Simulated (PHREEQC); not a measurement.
Part of a PHREEQC output (ion-association model, wateq4f.dat) (species under 1e-09 mol/kgw left out):

```
Initial solution 1.

-----------------------------Solution composition------------------------------

	Elements           Molality       Moles

	N(-3)             7.500e-02   7.500e-02
	S(6)              7.500e-02   7.500e-02

----------------------------Description of solution----------------------------

                                       pH  =   1.504      Charge balance
                                       pe  =   4.000
                        Activity of water  =   0.997
                 Ionic strength (mol/kgw)  =   1.346e-01
                       Mass of water (kg)  =   1.000e+00
                 Total alkalinity (eq/kg)  =  -7.500e-02
                       Temperature (°C)  =  20.00
                  Electrical balance (eq)  =   3.469e-16
 Percent error, 100*(Cat-|An|)/(Cat+|An|)  =   0.00
                               Iterations  =   9
                                  Total H  = 1.113874e+02
                                  Total O  = 5.580622e+01

----------------------------Distribution of species----------------------------

                                               Log       Log       Log    mole V
   Species          Molality    Activity  Molality  Activity     Gamma  cm³/mol

   H+              3.845e-02   3.132e-02    -1.415    -1.504    -0.089      0.00
   H2O             5.551e+01   9.969e-01     1.744    -0.001     0.000     18.05
N(-3)         7.500e-02
   NH4+            6.634e-02   5.087e-02    -1.178    -1.294    -0.115     (0)
   NH4SO4-         8.661e-03   6.632e-03    -2.062    -2.178    -0.116     (0)
S(6)          7.500e-02
   HSO4-           3.655e-02   2.770e-02    -1.437    -1.558    -0.120     (0)
   SO4-2           2.979e-02   1.012e-02    -1.526    -1.995    -0.469     (0)
   NH4SO4-         8.661e-03   6.632e-03    -2.062    -2.178    -0.116     (0)

------------------------------Saturation indices-------------------------------

  Phase               SI** log IAP   log K(293 K,   1 atm)

  H2(g)           -11.01    -14.14   -3.13  H2
  H2O(g)           -1.64     -0.00    1.64  H2O
  NH3(g)          -11.06     -9.19    1.87  NH3
  O2(g)           -62.90    -65.75   -2.85  O2

**For a gas, SI = log10(fugacity). Fugacity = pressure * phi / 1 atm.
  For ideal gases, phi = 1.
```

Q: What share of the N does its main species hold, and what mean charge does dissolved N carry?

A: NH4+ holds 88 % of the N; over all its species the charge per N is 0.77.

No solid was allowed to form. Complexes and solids missing from the database can't appear. Rows of some solids may be left out of the saturation table. The pe isn't typed and stays at its default of 4, so the indices of metals, sulfur and redox gases mean little.
